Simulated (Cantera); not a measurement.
Cantera run, input and output.

```python
import numpy as np
import cantera as ct

gas = ct.Solution("gri30.yaml")
gas.TP = 300, 130000
flame = ct.CounterflowDiffusionFlame(gas, width=0.02)
flame.fuel_inlet.X, flame.fuel_inlet.T = {'C2H4': 1}, 600
flame.oxidizer_inlet.X, flame.oxidizer_inlet.T = {'O2': 0.26, 'N2': 0.74}, 775
flame.set_refine_criteria(ratio=3, slope=0.12, curve=0.24, prune=0.03)
show = ['OH', 'H', 'NO', 'CO', 'C2H2']

rows = []
print(f"{'mdot':>8s}{'a_max':>10s}{'a_mean':>10s}{'Tmax/K':>9s}" + "".join(f"{s:>11s}" for s in show) + "   (peak mole fractions)")
for i, mdot in enumerate([0.33, 0.43, 0.56, 0.74, 0.97, 1.3, 1.7, 2.2, 2.9]):  # kg/m2/s on the oxidiser side
    flame.oxidizer_inlet.mdot, flame.fuel_inlet.mdot = mdot, 0.92 * mdot
    flame.solve(loglevel=0, auto=(i == 0))
    if flame.T.max() < max(600, 775) + 100:
        print(f"{mdot:8.3g}  no burning solution found from the previous one")
        break
    dT = np.abs(np.gradient(flame.T, flame.grid))
    rows.append([flame.strain_rate("max"), flame.strain_rate("mean"), flame.T.max(),
                 *(flame.X[gas.species_index(s)].max() for s in show), max(dT[0], dT[-1]) / dT.max()])
    print(f"{mdot:8.3g}{rows[-1][0]:10.1f}{rows[-1][1]:10.1f}{rows[-1][2]:9.1f}" + "".join(f"{x:11.3e}" for x in rows[-1][3:-1]))
```

Output:

```
    mdot     a_max    a_mean   Tmax/K         OH          H         NO         CO       C2H2   (peak mole fractions)
    0.33     266.0      48.9   2582.0  1.737e-02  8.245e-03  1.651e-03  1.692e-01  1.164e-01
    0.43     341.5      63.7   2565.4  1.742e-02  8.465e-03  1.402e-03  1.658e-01  1.168e-01
    0.56     438.3      83.0   2546.9  1.739e-02  8.672e-03  1.213e-03  1.620e-01  1.166e-01
    0.74     570.8     109.7   2530.6  1.734e-02  8.931e-03  1.077e-03  1.583e-01  1.166e-01
    0.97     738.1     143.8   2518.0  1.732e-02  9.226e-03  9.787e-04  1.550e-01  1.165e-01
     1.3     975.3     192.7   2505.9  1.729e-02  9.580e-03  8.942e-04  1.517e-01  1.161e-01
     1.7    1257.7     252.0   2497.1  1.730e-02  9.970e-03  8.340e-04  1.493e-01  1.163e-01
     2.2    1606.5     326.1   2485.4  1.718e-02  1.030e-02  7.755e-04  1.466e-01  1.157e-01
     2.9    2085.7     429.9   2471.5  1.699e-02  1.064e-02  7.157e-04  1.440e-01  1.153e-01
```

Model: GRI-Mech 3.0 (53 species, 325 reactions), integrated in Cantera. GRI-Mech 3.0 was tuned for natural gas; its chemistry of ethylene as a main component is partial and can be far from experiment. GRI-Mech 3.0 has no aromatics or soot, which form on the fuel side of real flames. The maximum strain rate includes the flame's own expansion and is several times the mean.
